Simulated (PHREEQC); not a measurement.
PHREEQC input (ion-association model, phreeqc.dat):

```
SOLUTION 1
  temp 50
  units mol/kgw
  pH 7 charge
  Li 0.0022
  Si 6.2e-06
END
```

Output (species under 1e-08 mol/kgw left out):

```
Initial solution 1.

-----------------------------Solution composition------------------------------

	Elements           Molality       Moles

	Li                2.200e-03   2.200e-03
	Si                6.200e-06   6.200e-06

----------------------------Description of solution----------------------------

                                       pH  =  10.579      Charge balance
                                       pe  =   4.000
    Specific Conductance (µS/cm,  50°C)  = 814
                        Density (g/cm³)  =   0.98809
                               Volume (L)  =   1.01210
                        Activity of water  =   1.000
                 Ionic strength (mol/kgw)  =   2.200e-03
                       Mass of water (kg)  =   1.000e+00
                 Total alkalinity (eq/kg)  =   2.200e-03
                       Temperature (°C)  =  50.00
                  Electrical balance (eq)  =  -1.609e-15
 Percent error, 100*(Cat-|An|)/(Cat+|An|)  =  -0.00
                               Iterations  =  10
                                  Total H  = 1.110146e+02
                                  Total O  = 5.550844e+01

----------------------------Distribution of species----------------------------

                                               Log       Log       Log    mole V
   Species          Molality    Activity  Molality  Activity     Gamma  cm³/mol

   OH-             2.194e-03   2.077e-03    -2.659    -2.683    -0.024     -3.78
   H2O             5.551e+01   9.999e-01     1.744    -0.000     0.000     18.23
Li            2.200e-03
   Li+             2.200e-03   2.087e-03    -2.658    -2.681    -0.023     -1.98
Si            6.200e-06
   H3SiO4-         5.674e-06   5.374e-06    -5.246    -5.270    -0.024     28.12
   H4SiO4          4.560e-07   4.562e-07    -6.341    -6.341     0.000     50.51
   H2SiO4-2        6.991e-08   5.650e-08    -7.155    -7.248    -0.093     (0)

------------------------------Saturation indices-------------------------------

  Phase               SI** log IAP   log K(323 K,   1 atm)

  Chalcedony       -3.06     -6.34   -3.28  SiO2
  H2(g)           -29.27    -32.41   -3.14  H2
  H2O(g)           -0.92     -0.00    0.92  H2O
  O2(g)           -17.09    -20.12   -3.03  O2
  Quartz           -2.70     -6.34   -3.64  SiO2
  SiO2(a)          -3.82     -6.34   -2.52  SiO2

**For a gas, SI = log10(fugacity). Fugacity = pressure * phi / 1 atm.
  For ideal gases, phi = 1.
```

Precipitation was switched off in this run. At this temperature some constants are extrapolated from 25 °C, and those without enthalpy data are left unchanged. Rows of some solids may be left out of the saturation table. The pe isn't typed and stays at its default of 4, so the indices of metals, sulfur and redox gases mean little. Solids whose constants lack an enthalpy keep their 25 °C log K in the table.
